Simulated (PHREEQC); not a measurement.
## Acid rinse or clean (model solution)

Make-up at 84 °C: 0.0088 mol H2SO4 and 0.24 mol CuCl2 per kg of water. Closed to the air; pH follows from the charge balance.

All values are PHREEQC results (ion-association model, wateq4f.dat), not measurements.

Problem. Give the saturation index SI = log(IAP/K) of Chalcanthite (CuSO4:5H2O), Cu(OH)2 (Cu(OH)2), Tenorite (CuO), Atacamite (Cu2(OH)3Cl), before anything precipitates. Which could form?

Solution. Chalcanthite -2.61; Cu(OH)2 -4.61; Tenorite -3.59; Atacamite -3.41. All of them are undersaturated. (pH 1.98.)

Away from 25 °C the constants follow the database's enthalpies or fits; those with neither stay at their 25 °C values.

A positive SI says that a solid can form, not how fast.
